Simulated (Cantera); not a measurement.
Source: NASA polynomial tables (part measured, part estimated), evaluated in Cantera. Values are per mole of reaction as written; species without (g) are pure solids or liquids, kept so even where they would boil at 1 bar.

Fe2O3 + 6 Cl(g) = O3(g) + 2 FeCl3, with ΔH° = -559.5 kJ and ΔS° = -554.9 J/K at 300 K.

Task: How far is the shortcut ΔG° ≈ ΔH°(300 K) − T·ΔS°(300 K) from the full temperature-dependent value at 800, 850, 900, 950, 1000, 1050 K?

Result: 
```csv
T (K),shortcut (kJ),full (kJ),difference (kJ),difference in log10 K,condensed phases
800,-115.6,-151.6,36.0,-2.35,"Fe2O3(s), FeCl3(l)"
850,-87.9,-132.2,44.3,-2.72,"Fe2O3(s), FeCl3(l)"
900,-60.1,-112.8,52.7,-3.06,"Fe2O3(s), FeCl3(l)"
950,-32.4,-93.5,61.1,-3.36,"Fe2O3(s), FeCl3(l)"
1000,-4.6,-74.2,69.6,-3.64,"Fe2O3(s), FeCl3(l)"
1050,23.1,-55.1,78.2,-3.89,"Fe2O3(s), FeCl3(l)"
```
The shortcut ignores heat capacities and the phase changes listed.
